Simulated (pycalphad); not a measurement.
CALPHAD calculation (pycalphad, COST 507 light-alloy database (1999)), 1 atm. These are 1990s assessments: newer ones move some temperatures and phases. Amounts are mole fractions of atoms.

Compare equilibrium and Scheil-Gulliver solidification of Ti-1.999Si (wt.%).

Both start at the liquidus, 1609 °C. In full equilibrium the last liquid goes at 1387 °C (range 222 K), and at 1327 °C the alloy holds bcc. With no diffusion in the solid (Scheil-Gulliver, steps of 4 K) the liquid lasts to an invariant point at 1340 °C (range 269 K), where the last 0.19 of it freezes; the solid then holds bcc 0.95, SI3TI5 0.05.

```
last step ahead of the change, T (°C)  liquid left there  liquid composition there (wt.%)  solids forming below it
-------------------------------------  -----------------  -------------------------------  -----------------------
1609                                                1.00                           2.0 Si                      bcc
1340                                                0.19                           8.1 Si             bcc + SI3TI5
```
Solids once formed stay as they are in this model, so peritectic reactions do not proceed; the changes are located to one step.
